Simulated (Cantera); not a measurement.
Cantera run, input and output.

```python
import numpy as np
import cantera as ct

gas = ct.Solution("gri30.yaml")
gas.TPX = 525, 170000, {'C2H6': 1, 'O2': 2.5, 'N2': 19}
inlet = ct.Reservoir(gas, clone=True)
gas.equilibrate("HP")  # start burning
reactor = ct.IdealGasConstPressureReactor(gas, energy="on", clone=False)
exhaust = ct.Reservoir(gas, clone=True)
tau = [0.16, 0.059, 0.022, 0.0083, 0.0031, 0.0012, 0.00043, 0.00016, 6.1e-05][0]
for a, b in ((inlet, reactor), (reactor, exhaust)):
    ct.MassFlowController(a, b, mdot=lambda t: reactor.mass / tau)
net = ct.ReactorNet([reactor])
show = ['C2H6', 'O2', 'N2O', 'NO', 'H2O', 'H2O2']

rows = []
print(f"{'tau/s':>10s}{'T/K':>9s}" + "".join(f"{s:>11s}" for s in show))
for tau in [0.16, 0.059, 0.022, 0.0083, 0.0031, 0.0012, 0.00043, 0.00016, 6.1e-05]:
    net.initial_time = 0.0
    net.advance(30 * tau)
    before = gas.X
    net.advance(40 * tau)
    drift = np.max(np.abs(gas.X - before) / (gas.X + 1e-9))
    rows.append([gas.T, *gas[show].X, drift])
    print(f"{tau:10.3e}{gas.T:9.1f}" + "".join(f"{x:11.3e}" for x in gas[show].X))
```

Result:

```
     tau/s      T/K       C2H6         O2        N2O         NO        H2O       H2O2
 1.600e-01   1613.7  2.592e-05  8.612e-04  2.429e-09  1.314e-06  9.311e-02  5.959e-09
 5.900e-02   1604.5  4.641e-05  1.424e-03  4.281e-09  1.823e-06  9.330e-02  1.258e-08
 2.200e-02   1589.8  8.515e-05  2.429e-03  7.288e-09  2.233e-06  9.329e-02  2.593e-08
 8.300e-03   1561.4  1.747e-04  4.543e-03  1.224e-08  1.941e-06  9.278e-02  5.680e-08
 3.100e-03    525.0  4.444e-02  1.111e-01 -2.750e-23 -1.423e-25 -8.032e-17 -3.685e-19
 1.200e-03    525.0  4.444e-02  1.111e-01 -1.742e-25 -9.014e-28 -5.088e-19 -2.334e-21
 4.300e-04    525.0  4.444e-02  1.111e-01 -1.100e-26 -5.694e-29 -3.214e-20 -1.475e-22
 1.600e-04    525.0  4.444e-02  1.111e-01 -6.951e-28 -3.597e-30 -2.030e-21 -9.315e-24
 6.100e-05    525.0  4.444e-02  1.111e-01 -4.390e-29 -2.272e-31 -1.282e-22 -5.884e-25
```

Model: GRI-Mech 3.0 (53 species, 325 reactions), integrated in Cantera.
